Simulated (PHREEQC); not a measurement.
Part of a PHREEQC output (ion-association model, wateq4f.dat) (species under 1e-09 mol/kgw left out):

```
Initial solution 1.

-----------------------------Solution composition------------------------------

	Elements           Molality       Moles

	As(5)             1.400e-03   1.400e-03
	C(4)              1.248e-03   1.248e-03  Equilibrium with CO2(g)
	Na                1.800e-03   1.800e-03
	P                 1.800e-03   1.800e-03
	S(6)              4.200e-02   4.200e-02

----------------------------Description of solution----------------------------

                                       pH  =   1.421      Charge balance
                                       pe  =   4.000
                        Activity of water  =   0.998
                 Ionic strength (mol/kgw)  =   5.176e-02
                       Mass of water (kg)  =   1.000e+00
                 Total alkalinity (eq/kg)  =  -8.540e-02
                       Total CO2 (mol/kg)  =   1.248e-03
                       Temperature (°C)  =  80.00
                  Electrical balance (eq)  =   2.379e-13
 Percent error, 100*(Cat-|An|)/(Cat+|An|)  =   0.00
                               Iterations  =  14
                                  Total H  = 1.111042e+02
                                  Total O  = 5.568951e+01

----------------------------Distribution of species----------------------------

                                               Log       Log       Log    mole V
   Species          Molality    Activity  Molality  Activity     Gamma  cm³/mol

   H+              4.527e-02   3.794e-02    -1.344    -1.421    -0.077      0.00
   H2O             5.551e+01   9.984e-01     1.744    -0.001     0.000     18.54
As(5)         1.400e-03
   H3AsO4          1.264e-03   1.280e-03    -2.898    -2.893     0.005     (0)
   H2AsO4-         1.356e-04   1.084e-04    -3.868    -3.965    -0.097     (0)
C(4)          1.248e-03
   CO2             1.248e-03   1.263e-03    -2.904    -2.899     0.005     (0)
   HCO3-           1.884e-08   1.525e-08    -7.725    -7.817    -0.092     (0)
Na            1.800e-03
   Na+             1.777e-03   1.426e-03    -2.750    -2.846    -0.095     (0)
   NaSO4-          2.340e-05   1.894e-05    -4.631    -4.723    -0.092     (0)
P             1.800e-03
   H3PO4           1.595e-03   1.614e-03    -2.797    -2.792     0.005     (0)
   H2PO4-          2.052e-04   1.661e-04    -3.688    -3.780    -0.092     (0)
S(6)          4.200e-02
   HSO4-           3.727e-02   2.984e-02    -1.429    -1.525    -0.097     (0)
   SO4-2           4.708e-03   1.974e-03    -2.327    -2.705    -0.377     (0)
   NaSO4-          2.340e-05   1.894e-05    -4.631    -4.723    -0.092     (0)

------------------------------Saturation indices-------------------------------

  Phase               SI** log IAP   log K(353 K,   1 atm)

  As2O5(cr)       -13.15     -5.78    7.37  As2O5
  CO2(g)           -1.00     -2.90   -1.90  CO2
  H2(g)           -10.84    -14.19   -3.35  H2
  H2O(g)           -0.31     -0.00    0.31  H2O
  Mirabilite       -9.46     -8.40    1.05  Na2SO4:10H2O
  Nahcolite       -10.54    -10.66   -0.12  NaHCO3
  Natron          -22.71    -22.22    0.49  Na2CO3:10H2O
  O2(g)           -45.91    -49.01   -3.11  O2
  Thenardite       -8.15     -8.40   -0.24  Na2SO4
  Thermonatrite   -22.02    -22.21   -0.19  Na2CO3:H2O
  Trona           -30.03    -32.88   -2.85  NaHCO3:Na2CO3:2H2O

**For a gas, SI = log10(fugacity). Fugacity = pressure * phi / 1 atm.
  For ideal gases, phi = 1.
```

### Question
What share of the P does its main species hold, and what mean charge does dissolved P carry?

### Answer
H3PO4 holds 89 % of the P; over all its species the charge per P is -0.11.

No solid was allowed to form. H3PO4, which wateq4f.dat lacks, is added to it with the constant of phreeqc.dat. Away from 25 °C the constants follow the database's enthalpies or fits; those with neither stay at their 25 °C values. Rows of some solids may be left out of the saturation table. The pe isn't typed and stays at its default of 4, so the indices of metals, sulfur and redox gases mean little. Solids whose constants lack an enthalpy keep their 25 °C log K in the table.
